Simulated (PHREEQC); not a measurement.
0.2 mol of Quartz (SiO2) reacts with 1 kg of water at 60 °C by the database's rate law, with 28 m² per mol, salt factor 1. Oxygen is held at 0.21 atm. CO2 is held at log p = -0.5 (atm). No other solid was allowed to form.

Model: ion-association model, phreeqc.dat, run in PHREEQC.

| time (s) | pH | dissolved Si (mol/kgw) | SI of Quartz |
|---|---|---|---|
| 3.12e7 | 4.29 | 0.000125 | -0.38 |
| 6.25e7 | 4.29 | 0.000198 | -0.18 |
| 9.38e7 | 4.29 | (withheld) | -0.10 |
| 1.25e8 | 4.29 | 0.000267 | -0.05 |
| 1.56e8 | 4.29 | 0.000281 | -0.03 |
| 1.88e8 | 4.29 | (withheld) | -0.02 |
| 2.19e8 | 4.29 | (withheld) | -0.01 |
| 2.50e8 | 4.29 | (withheld) | -0.01 |
| 2.81e8 | 4.29 | 0.000300 | 0.00 |
| 3.12e8 | 4.29 | 0.000301 | 0.00 |
| 3.44e8 | 4.29 | 0.000302 | 0.00 |
| 3.75e8 | 4.29 | 0.000302 | 0.00 |
| 4.06e8 | 4.29 | 0.000302 | 0.00 |
| 4.38e8 | 4.29 | 0.000302 | 0.00 |
| 4.69e8 | 4.29 | 0.000302 | 0.00 |
| 5.00e8 | 4.29 | 0.000302 | 0.00 |

Task: Some entries are withheld; supply them.

Result: 
- 9.38e7, dissolved Si (mol/kgw): 0.000241
- 1.88e8, dissolved Si (mol/kgw): 0.000290
- 2.19e8, dissolved Si (mol/kgw): 0.000295
- 2.50e8, dissolved Si (mol/kgw): 0.000298

Away from 25 °C the constants follow the database's enthalpies or fits; those with neither stay at their 25 °C values.
